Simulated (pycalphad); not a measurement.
**Effect of Mn content in Mg-Si-Al-Mn**

All values are pycalphad results on the COST 507 light-alloy database (1999) (1 atm), not direct measurements. These are 1990s assessments: newer ones move some temperatures and phases. Not assessed as a whole: an extrapolation from subsystems, which can miss ternary compounds. Amounts are mole fractions of atoms.

```json
[
 {"alloy": "Mg-0.5088Si-0.4453Al-3.671Mn (wt.%)", "liquidus (K)": "1148", "first solid": "CUB_A13", "solidus (K)": "916", "phases at 625 K": "HCP_A3 0.97, CUB_A13 0.01, MN5SI3 0.01, MG2SI under 0.01"},
 {"alloy": "Mg-0.5036Si-0.4408Al-5.451Mn (wt.%)", "liquidus (K)": "___", "first solid": "CUB_A13", "solidus (K)": "___", "phases at 625 K": "___"},
 {"alloy": "Mg-0.4986Si-0.4364Al-7.195Mn (wt.%)", "liquidus (K)": "1282", "first solid": "CUB_A13", "solidus (K)": "921", "phases at 625 K": "HCP_A3 0.96, CUB_A13 0.03, MN3SI 0.02"}
]
```

### Question
Some entries are withheld; supply them.

### Answer

- Mg-0.5036Si-0.4408Al-5.451Mn (wt.%), liquidus (K): 1235
- Mg-0.5036Si-0.4408Al-5.451Mn (wt.%), solidus (K): 920
- Mg-0.5036Si-0.4408Al-5.451Mn (wt.%), phases at 625 K: HCP_A3 0.97, CUB_A13 0.02, MN5SI3 0.01

Database names, with the compositions (at.%) that they take in these runs: MN5SI3: Mn 62 Si 37; MG2SI: Mg 67 Si 33; MN3SI: Mn 75 Si 25. HCP_A3 is hcp; CUB_A13 is β-Mn.
